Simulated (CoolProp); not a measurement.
A single-stage vapour-compression cycle with the fluid: evaporating at 234.15 K (dew point), condensing at 285.15 K (bubble point), superheat 0 K, subcooling 5 K, compressor efficiency 0.7, no pressure losses. The same conditions are run with several fluids, on thermodynamics alone (safety and materials aside).

Computed with CoolProp (reference Helmholtz-energy equation of state of each fluid (1-butene: Lemmon 2005; isobutane: Bücker 2006; hydrogen sulfide: Lemmon 2006; sulfur dioxide: Gao 2016; isobutene: Lemmon 2005; R404A: Lemmon 2003)). Blends and air are pseudo-pure fits.

```json
[
 {"fluid": "1-butene", "cooling COP": "2.77", "pressure ratio": "8.53", "discharge temperature (K)": "318.8", "refrigerating effect (kJ/kg)": "323", "volumetric capacity (kJ/m³)": "218"},
 {"fluid": "isobutane", "cooling COP": "2.72", "pressure ratio": "7.80", "discharge temperature (K)": "306.7", "refrigerating effect (kJ/kg)": "286", "volumetric capacity (kJ/m³)": "263"},
 {"fluid": "hydrogen sulfide", "cooling COP": "2.63", "pressure ratio": "5.41", "discharge temperature (K)": "399.9", "refrigerating effect (kJ/kg)": "425", "volumetric capacity (kJ/m³)": "2090"},
 {"fluid": "sulfur dioxide", "cooling COP": "2.64", "pressure ratio": "___", "discharge temperature (K)": "441.8", "refrigerating effect (kJ/kg)": "352", "volumetric capacity (kJ/m³)": "___"},
 {"fluid": "isobutene", "cooling COP": "2.76", "pressure ratio": "8.50", "discharge temperature (K)": "315.2", "refrigerating effect (kJ/kg)": "319", "volumetric capacity (kJ/m³)": "___"},
 {"fluid": "R404A", "cooling COP": "2.53", "pressure ratio": "6.40", "discharge temperature (K)": "310.0", "refrigerating effect (kJ/kg)": "134", "volumetric capacity (kJ/m³)": "979"}
]
```

Question: Some entries are withheld; supply them.

Answer: 
- sulfur dioxide, pressure ratio: 10.8
- sulfur dioxide, volumetric capacity (kJ/m³): 268
- isobutene, volumetric capacity (kJ/m³): 222
